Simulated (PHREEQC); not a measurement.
0.41 mol of Quartz (SiO2) reacts with 1 kg of water at 25 °C by the database's rate law, with 2 m² per mol, salt factor 1. O2 is buffered at 0.21 atm. CO2 is held at log p = -3.4 (atm). No other solid was allowed to form.

Base run: PHREEQC, ion-association model, phreeqc.dat. Each further column changes one thing. The table gives dissolved Si (mol/kgw).

```json
[
 {"time (s)": "3120000", "base": "5.20e-8", "surface area ten times larger": "5.19e-7", "temperature from 25 to 40 °C": "2.96e-7"},
 {"time (s)": "6250000", "base": "1.04e-7", "surface area ten times larger": "1.04e-6", "temperature from 25 to 40 °C": "5.91e-7"},
 {"time (s)": "9380000", "base": "1.56e-7", "surface area ten times larger": "1.55e-6", "temperature from 25 to 40 °C": "8.86e-7"},
 {"time (s)": "1.25e7", "base": "2.08e-7", "surface area ten times larger": "2.06e-6", "temperature from 25 to 40 °C": "1.18e-6"},
 {"time (s)": "1.88e7", "base": "3.12e-7", "surface area ten times larger": "3.08e-6", "temperature from 25 to 40 °C": "1.77e-6"},
 {"time (s)": "2.19e7", "base": "3.64e-7", "surface area ten times larger": "3.58e-6", "temperature from 25 to 40 °C": "2.06e-6"},
 {"time (s)": "2.50e7", "base": "4.16e-7", "surface area ten times larger": "4.08e-6", "temperature from 25 to 40 °C": "2.35e-6"},
 {"time (s)": "2.81e7", "base": "4.67e-7", "surface area ten times larger": "4.58e-6", "temperature from 25 to 40 °C": "2.64e-6"},
 {"time (s)": "3.12e7", "base": "5.19e-7", "surface area ten times larger": "5.08e-6", "temperature from 25 to 40 °C": "2.94e-6"},
 {"time (s)": "3.44e7", "base": "5.71e-7", "surface area ten times larger": "5.57e-6", "temperature from 25 to 40 °C": "3.23e-6"},
 {"time (s)": "4.06e7", "base": "6.74e-7", "surface area ten times larger": "6.55e-6", "temperature from 25 to 40 °C": "3.81e-6"},
 {"time (s)": "4.38e7", "base": "7.26e-7", "surface area ten times larger": "7.04e-6", "temperature from 25 to 40 °C": "4.10e-6"},
 {"time (s)": "4.69e7", "base": "7.78e-7", "surface area ten times larger": "7.52e-6", "temperature from 25 to 40 °C": "4.39e-6"},
 {"time (s)": "5.00e7", "base": "8.30e-7", "surface area ten times larger": "8.00e-6", "temperature from 25 to 40 °C": "4.67e-6"}
]
```

 Away from 25 °C the constants follow the database's enthalpies or fits; those with neither stay at their 25 °C values.
